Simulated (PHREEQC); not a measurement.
PHREEQC input (ion-association model, wateq4f.dat):

```
SOLUTION 1
  temp 25
  units mol/kgw
  pH 7 charge
  C(4) 0.21
  Na 0.21
END
```

Output (species under 1e-08 mol/kgw left out):

```
Initial solution 1.

-----------------------------Solution composition------------------------------

	Elements           Molality       Moles

	C(4)              2.100e-01   2.100e-01
	Na                2.100e-01   2.100e-01

----------------------------Description of solution----------------------------

                                       pH  =   7.913      Charge balance
                                       pe  =   4.000
                        Activity of water  =   0.993
                 Ionic strength (mol/kgw)  =   1.985e-01
                       Mass of water (kg)  =   1.000e+00
                 Total alkalinity (eq/kg)  =   2.100e-01
                       Total CO2 (mol/kg)  =   2.100e-01
                       Temperature (°C)  =  25.00
                  Electrical balance (eq)  =  -2.708e-13
 Percent error, 100*(Cat-|An|)/(Cat+|An|)  =  -0.00
                               Iterations  =   6
                                  Total H  = 1.112149e+02
                                  Total O  = 5.613245e+01

----------------------------Distribution of species----------------------------

                                               Log       Log       Log    mole V
   Species          Molality    Activity  Molality  Activity     Gamma  cm³/mol

   OH-             1.151e-06   8.144e-07    -5.939    -6.089    -0.150     (0)
   H+              1.530e-08   1.221e-08    -7.815    -7.913    -0.098      0.00
   H2O             5.551e+01   9.931e-01     1.744    -0.003     0.000     18.07
C(4)          2.100e-01
   HCO3-           1.912e-01   1.428e-01    -0.718    -0.845    -0.127     (0)
   NaHCO3          1.123e-02   1.175e-02    -1.950    -1.930     0.020     (0)
   CO2             3.769e-03   3.946e-03    -2.424    -2.404     0.020     (0)
   NaCO3-          2.003e-03   1.495e-03    -2.698    -2.825    -0.127     (0)
   CO3-2           1.766e-03   5.485e-04    -2.753    -3.261    -0.508     (0)
Na            2.100e-01
   Na+             1.968e-01   1.464e-01    -0.706    -0.834    -0.128     (0)
   NaHCO3          1.123e-02   1.175e-02    -1.950    -1.930     0.020     (0)
   NaCO3-          2.003e-03   1.495e-03    -2.698    -2.825    -0.127     (0)

------------------------------Saturation indices-------------------------------

  Phase               SI** log IAP   log K(298 K,   1 atm)

  CO2(g)           -0.94     -2.40   -1.47  CO2
  H2(g)           -23.83    -26.98   -3.15  H2
  H2O(g)           -1.51     -0.00    1.51  H2O
  Nahcolite        -1.13     -1.68   -0.55  NaHCO3
  Natron           -3.65     -4.96   -1.31  Na2CO3:10H2O
  O2(g)           -35.54    -38.43   -2.89  O2
  Thermonatrite    -5.06     -4.93    0.12  Na2CO3:H2O
  Trona            -5.82     -6.62   -0.80  NaHCO3:Na2CO3:2H2O

**For a gas, SI = log10(fugacity). Fugacity = pressure * phi / 1 atm.
  For ideal gases, phi = 1.
```

Precipitation was switched off in this run. Rows of some solids may be left out of the saturation table. The pe isn't typed and stays at its default of 4, so the indices of metals, sulfur and redox gases mean little.
